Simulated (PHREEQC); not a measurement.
Model water analysis in mg/kgw, 25 °C, pH 7.97, pe -0.1:

| constituent | mg/kgw |
|---|---|
| Na | 53.7 |
| K | 47.4 |
| Ca | 93.8 |
| Mg | 317 |
| Cl | 368 |
| S(6) as SO4 | 869 |
| Alkalinity as HCO3 | 342 |
| Fe(2) | 3.51 |
| Mn(2) | 1.46 |
| N(-3) as NH4 | 4.86 |
| Ba | 2.75 |
| B | 0.518 |

Valence states are taken as typed.

The numbers come from PHREEQC with the ion-association model, phreeqc.dat.

No solid was allowed to form.

Task: Order these N species by the share of N that they hold, largest first: NH4SO4-, NH4+, NH3.

Result: NH4+ (93 %), NH3 (4.0 %), NH4SO4- (3.1 %)

The pH is 7.97 and the ionic strength 0.0441 mol/kgw. The solution is supersaturated, for example in Barite, Siderite, so a real one may precipitate; this is no full list. Complexes and solids missing from the database can't appear.
